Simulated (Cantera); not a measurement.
A closed system holds: 1 mol HMDSO, 13 mol CO2, 5.6 mol H2.

Method: chemical equilibrium by Gibbs-energy minimisation in Cantera with the NASA 1993 tables (ideal gas, pure condensed phases). Candidate condensed phases: C, C6H6, C7H8, C8H18, H2O, Si, SiC, SiO2; 123 gas species. The feed counts by its element totals alone. The tables hold silica as quartz up to 1696 K and as liquid above; real silica turns to tridymite and cristobalite and melts near 1996 K. Equilibrium is a limit: real reactors are often held back by kinetics, nucleation or transport.

Stable condensed phases, one row left out:

```
T in K \ P in Pa
              5     26    140    710   3700  19000 100000
   1898       A      A      B      B      B      B      B
   1798       A      B      B      B      B      B      B
   1598       B      B      B      B      B      B      B
   1498       B      B      B      B      B      B      B
   1398       B      B      B      B      B      B      B
   1298       B      B      B      B      B      B      B
   1198       B      B      B      B      B      B      B
   1098       B      B      B      B      B      B      B
    998       B      B      B      B      B      B      C
    898       B      B      B      B      B      C      C
    798       B      B      B      C      C      C      C
    698       B      C      C      C      C      C      C
```

A: gas only; B: SiO2; C: C + SiO2.

### Question
Give the row for 1698 K.

### Answer
5: SiO2; 26: SiO2; 140: SiO2; 710: SiO2; 3700: SiO2; 19000: SiO2; 100000: SiO2.
